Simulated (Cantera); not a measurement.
**Counterflow diffusion flame**

A counterflow diffusion flame at 46000 Pa, nozzles 20 mm apart: fuel side 50.0 % C2H4, 50.0 % N2 at 300 K, oxidiser side 24.0 % O2, 76.0 % N2 at 750 K, fuel mass flux 1.7 times the oxidiser's; mixture-averaged transport, no radiation.

Cantera simulation using GRI-Mech 3.0 (53 species, 325 reactions); the numbers are that mechanism's predictions, not measurements. GRI-Mech 3.0 was tuned for natural gas; its chemistry of ethylene as a main component is partial and can be far from experiment. GRI-Mech 3.0 has no aromatics or soot, which form on the fuel side of real flames. The maximum strain rate includes the flame's own expansion and is several times the mean.

```csv
oxidiser flux (kg/m²/s),max strain (1/s),mean strain (1/s),T max (K),peak x OH,peak x H,peak x NO,peak x CO,peak x C2H2
0.12,259,47.8,2245,0.0118,0.00872,0.000518,0.113,0.0756
0.16,335,63.7,2229,0.0116,0.00902,0.000487,0.111,0.0750
0.21,429,83.7,2214,0.0113,0.00927,0.000456,0.109,0.0742
0.28,558,112,2198,0.0111,0.00953,0.000423,0.107,0.0734
0.38,739,151,2184,0.0109,0.00983,0.000387,0.106,0.0725
0.52,987,207,2166,0.0106,0.0101,0.000345,0.105,0.0709
0.7,1300,279,2145,0.0103,0.0102,0.000301,0.104,0.0691
0.95,1720,378,2122,0.00993,0.0103,0.000255,0.103,0.0667
1.3,2290,518,2092,0.00941,0.0103,0.000205,0.104,0.0634
```
x: mole fraction; the columns are a selection and need not sum to one.
